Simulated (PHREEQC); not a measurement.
Predominance of Ca at 10 °C: total Ca 2e-06 mol/kgw, in an inert sodium salt; pH is set by adding NaOH or an inert acid, and the ionic strength runs from 0.010 to 0.51 mol/kgw over the map. No CO2 enters from the air. The second axis is log10 of total P in mol/kgw; Ca is present as Ca, under 0.21 atm of O2. Solids allowed: Portlandite, Hydroxyapatite. Others were left out.  Each point names the form that holds most of the Ca.

All values are PHREEQC results (ion-association model, wateq4f.dat), not measurements.

```
log total P | pH from 4 to 13 in steps of 0.75
  -1.2 | aaaadddbbbbbb
  -1.7 | aaaaaddbbbbbb
  -2.2 | aaaaaaabbbbbb
  -2.7 | aaaaaaabbbbbb
  -3.2 | aaaaaaaabbbbb
  -3.7 | aaaaaaaaabbbb
  -4.2 | aaaaaaaaabbbc
  -4.7 | aaaaaaaaaaccc
  -5.2 | aaaaaaaaaaccc
  -5.7 | aaaaaaaaaaacc
  -6.2 | aaaaaaaaaaaaa
  -6.7 | aaaaaaaaaaaaa
  -7.2 | aaaaaaaaaaaaa
```

Key: a = Ca+2, b = CaPO4-, c = Hydroxyapatite (solid), d = CaHPO4 (aq).

Phases and species missing from the database can't appear, and slow reactions may keep a real system off this map. H3PO4, which wateq4f.dat lacks, is added to it with the constant of phreeqc.dat. At this temperature some constants are extrapolated from 25 °C, and those without enthalpy data are left unchanged.
